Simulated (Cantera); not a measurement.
Input (Python, Cantera) and output of one run.

```python
import numpy as np
import cantera as ct

gas_names = """
    C CCL CCL2 CCL3 CCL4 CH CHCL CHCL3 CH2 CH2CL2 CH3 CH3CL CH4 C2 C2CL2 C2CL4 C2CL6 C2H C2HCL
    C2H2,acetylene C2H2,vinylidene C2H3,vinyl C2H4 C2H5 C2H6 C3 C3H3,propargyl C3H4,allene C3H4,propyne
    C3H4,cyclo- C3H5,allyl C3H6,propylene C3H6,cyclo- C3H7,n-propyl C3H7,i-propyl C3H8 C4 C4H2
    C4H4,1,3-cyclo- C4H6,butadiene C4H6,2-butyne C4H6,cyclo- C4H8,1-butene C4H8,cis2-buten
    C4H8,tr2-butene C4H8,isobutene C4H8,cyclo- C4H9,n-butyl C4H9,i-butyl C4H9,s-butyl C4H9,t-butyl
    C4H10,isobutane C4H10,n-butane C5 C5H6,1,3cyclo- C5H8,cyclo- C5H10,1-pentene C5H10,cyclo-
    C5H11,pentyl C5H11,t-pentyl C5H12,n-pentane C5H12,i-pentane CH3C(CH3)2CH3 C6H2 C6H5,phenyl C6H6
    C6H10,cyclo- C6H12,1-hexene C6H12,cyclo- C6H13,n-hexyl C7H7,benzyl C7H8 C7H14,1-heptene
    C7H15,n-heptyl C7H16,n-heptane C8H8,styrene C8H10,ethylbenz C8H16,1-octene C8H17,n-octyl
    C8H18,isooctane C8H18,n-octane C9H19,n-nonyl C10H8,naphthale C10H21,n-decyl C12H9,o-bipheny
    C12H10,bipheny CL CL2 H HCL H2 Si SiC SiC2 SiC4H12 SiCL SiCL2 SiCL3 SiCL4 SiH SiHCL3 SiH2 SiH2CL2
    SiH3 SiH3CL SiH4 Si2 Si2C Si3
""".split()
cond_names = """
    C(gr) C6H6(L) C7H8(L) C8H18(L),n-octa Si(cr) Si(L) SiC(b)
""".split()


def load(file, names, dense=False):
    # The tables refer to 1 bar. Condensed volumes are neglected.
    table = {s.name: s for s in ct.Species.list_from_file(file)}
    out = []
    for n in names:
        d = dict(table[n].input_data)
        d["thermo"] = dict(d["thermo"], **{"reference-pressure": 1e5})
        if dense:
            d["equation-of-state"] = {"model": "constant-volume", "density": "1e6 g/cm^3"}
        out.append(ct.Species.from_dict(d))
    return out


gas = ct.Solution(thermo="ideal-gas", species=load("nasa_gas.yaml", gas_names))
cond = {s.name: ct.Solution(thermo="fixed-stoichiometry", species=[s], name=s.name)
        for s in load("nasa_condensed.yaml", cond_names, dense=True)}
atoms = {
    'CH3SiH3': {'C': 1, 'H': 6, 'Si': 1},
    'C2H2': {'C': 2, 'H': 2},
    'H2': {'H': 2},
    'HCl': {'H': 1, 'CL': 1},
}
top_T = {'C(gr)': 4500, 'SiC(b)': 3050}  # K; cautious upper limits of use, not melting points


def equilibrate(T, P, feed):
    n = {}
    for name, mol in feed.items():
        for a, k in atoms[name].items():
            n[a] = n.get(a, 0.0) + k * mol
    gas.TPX = T, P, n
    mass = sum(n.values()) * gas.mean_molecular_weight
    gas.equilibrate("TP")
    valid = [c for c in cond.values() if c.min_temp <= T <= top_T.get(c.name, c.max_temp)]
    mix = ct.Mixture([(gas, mass / gas.mean_molecular_weight)] + [(c, 0.0) for c in valid])
    mix.T, mix.P = T, P
    mix.equilibrate("TP", solver="vcs", rtol=1e-11, max_steps=5000)
    return mix


results = []
T = 1048.15  # K
P = 1000  # Pa
for m in [95, 150, 210, 270, 330, 390, 450, 510]:
    feed = {'CH3SiH3': 1, 'C2H2': 0.054, 'H2': m, 'HCl': 4.8}  # mol
    mix = equilibrate(T, P, feed)
    results.append((T, P, feed, dict(zip(mix.species_names, mix.species_moles))))
    x = sorted(zip(gas.X, gas.species_names), reverse=True)
    print(f"T = {T:g} K  P = {P:g} Pa  n(H2) = {m:g} mol  gas = {mix.phase_moles(0):.4g} mol")
    print("   x: " + "  ".join(f"{s} {v:.3e}" for v, s in x if v > 1e-06))
    print("   condensed (mol): " + ("  ".join(f"{mix.phase(i).name} {mix.phase_moles(i):.4g}"
          for i in range(1, mix.n_phases) if mix.phase_moles(i) > 1e-12) or "none"))
```

Result:

```
T = 1048.15 K  P = 1000 Pa  n(H2) = 95 mol  gas = 102.8 mol
   x: H2 9.529e-01  HCL 4.655e-02  CH4 5.293e-04  SiCL4 2.971e-05  SiHCL3 6.228e-06  SiCL2 2.472e-06  SiCL3 2.003e-06
   condensed (mol): C(gr) 0.05775  SiC(b) 0.9958
T = 1048.15 K  P = 1000 Pa  n(H2) = 150 mol  gas = 157.8 mol
   x: H2 9.690e-01  HCL 3.039e-02  CH4 5.475e-04  SiCL4 5.223e-06  SiHCL3 1.705e-06  SiCL2 1.036e-06
   condensed (mol): C(gr) 0.02298  SiC(b) 0.9986
T = 1048.15 K  P = 1000 Pa  n(H2) = 210 mol  gas = 217.7 mol
   x: H2 9.775e-01  HCL 2.203e-02  CH4 4.991e-04  SiCL4 1.582e-06
   condensed (mol): SiC(b) 0.9993
T = 1048.15 K  P = 1000 Pa  n(H2) = 270 mol  gas = 277.7 mol
   x: H2 9.823e-01  HCL 1.728e-02  CH4 3.907e-04
   condensed (mol): SiC(b) 0.9995
T = 1048.15 K  P = 1000 Pa  n(H2) = 330 mol  gas = 337.7 mol
   x: H2 9.855e-01  HCL 1.421e-02  CH4 3.210e-04
   condensed (mol): SiC(b) 0.9996
T = 1048.15 K  P = 1000 Pa  n(H2) = 390 mol  gas = 397.7 mol
   x: H2 9.877e-01  HCL 1.207e-02  CH4 2.724e-04
   condensed (mol): SiC(b) 0.9996
T = 1048.15 K  P = 1000 Pa  n(H2) = 450 mol  gas = 457.7 mol
   x: H2 9.893e-01  HCL 1.048e-02  CH4 2.366e-04
   condensed (mol): SiC(b) 0.9997
T = 1048.15 K  P = 1000 Pa  n(H2) = 510 mol  gas = 517.7 mol
   x: H2 9.905e-01  HCL 9.269e-03  CH4 2.092e-04
   condensed (mol): SiC(b) 0.9997
```

Method: chemical equilibrium by Gibbs-energy minimisation in Cantera with the NASA 1993 tables (ideal gas, pure condensed phases). The feed counts by its element totals alone.
